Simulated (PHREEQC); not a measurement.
Predominance of Mn at 25 °C: total Mn 5e-05 mol/kgw, in an inert sodium salt; pH is set by adding NaOH or an inert acid, and the ionic strength runs from 0.010 to 0.15 mol/kgw over the map. No CO2 enters from the air. The second axis is pe, inside the stability field of water, with full redox equilibrium. Solids allowed: Pyrochroite, Pyrolusite, Manganite, Hausmannite, Bixbyite. Others were left out.  Each point names the form that holds most of the Mn.

All values are PHREEQC results (ion-association model, wateq4f.dat), not measurements.

**Question.** At pe = 8, how does the predominant form change with pH (grid from 1 to 12, step 1)?

**Answer.** Mn+2 at pH 1 to 7; Bixbyite (solid) at pH 8; Pyrolusite (solid) at pH 9 to 12.

**Question.** At pe = -7, how does the predominant form change with pH (grid from 8 to 13, step 1)?

**Answer.** Mn+2 at pH 8 to 10; Pyrochroite (solid) at pH 11 to 13.

Phases and species missing from the database can't appear, and slow reactions may keep a real system off this map.
